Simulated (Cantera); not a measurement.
An isothermal, constant-pressure homogeneous reactor starts with C₂H₆ : O₂ : N₂ = 0.0059 : 0.0029 : 1 (molar parts), at 1223 K and 760 Torr. Integrator tolerance rtol = 1e-08.

Model: GRI-Mech 3.0 (53 species, 325 reactions), integrated in Cantera. GRI-Mech 3.0 stops at C3 and has no aromatics, soot or wall deposition, so with more carbon than oxygen in the feed, carbon stays in small species such as C2H2 where larger ones or solid carbon would form.

Problem. What does this change do: C2H6 0.0059 to 0.0022 parts?

Solution. 
```json
[
 {"quantity": "x(C₂H₆) at 10.0 s", "before": "2.78e-7 (gas-phase equilibrium 3.12e-8)", "after": "9.70e-8 (gas-phase equilibrium <1e-12)"},
 {"quantity": "x(O₂) at 10.0 s", "before": "9.45e-7 (gas-phase equilibrium <1e-12)", "after": "4.38e-6 (gas-phase equilibrium <1e-12)"},
 {"quantity": "x(C₂H) at 10.0 s", "before": "2.88e-12 (gas-phase equilibrium <1e-12)", "after": "1.45e-12 (gas-phase equilibrium <1e-12)"},
 {"quantity": "x(H₂O) at 10.0 s", "before": "0.00189 (gas-phase equilibrium 5.24e-9)", "after": "0.00235 (gas-phase equilibrium 0.000937)"},
 {"quantity": "x(HCN) at 10.0 s", "before": "2.11e-8 (gas-phase equilibrium 0.00479)", "after": "1.00e-7 (gas-phase equilibrium 5.05e-9)"},
 {"quantity": "x(H₂O₂) at 10.0 s", "before": "<1e-12 (gas-phase equilibrium <1e-12)", "after": "<1e-12 (gas-phase equilibrium <1e-12)"}
]
```

Problem. What does this change do: O2 0.0029 to 0.014 parts?

Solution. 
```tsv
quantity	before	after
x(C₂H₆) at 10.0 s	2.78e-7 (gas-phase equilibrium 3.12e-8)	2.88e-9 (gas-phase equilibrium <1e-12)
x(O₂) at 10.0 s	9.45e-7 (gas-phase equilibrium <1e-12)	7.97e-7 (gas-phase equilibrium <1e-12)
x(C₂H) at 10.0 s	2.88e-12 (gas-phase equilibrium <1e-12)	<1e-12 (gas-phase equilibrium <1e-12)
x(H₂O) at 10.0 s	0.00189 (gas-phase equilibrium 5.24e-9)	0.0124 (gas-phase equilibrium 0.0101)
x(HCN) at 10.0 s	2.11e-8 (gas-phase equilibrium 0.00479)	1.59e-7 (gas-phase equilibrium 9.92e-10)
x(H₂O₂) at 10.0 s	<1e-12 (gas-phase equilibrium <1e-12)	<1e-12 (gas-phase equilibrium <1e-12)
```
